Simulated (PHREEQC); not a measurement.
Hard or scaling water: an equilibrium model

Solution (25 °C): 0.025 mol/kgw SrCl2, 0.00022 mol/kgw Na2CO3, 0.0016 mol/kgw H4SiO4 and 0.0022 mol/kgw NaHSO4. Closed to the air; pH follows from the charge balance.

Equilibrium calculation in PHREEQC: ion-association model, phreeqc.dat.

No solid was allowed to form.

**Question.** Predict the pH.

**Answer.** pH 2.85.

**Question.** In which forms is S present?

**Answer.** SO4-2 54 %, SrSO4 42 %, HSO4- 3.7 % of the S.

Saturation is exceeded, for instance for Celestite, Quartz (slow to form); the values hold only as long as no solid forms.
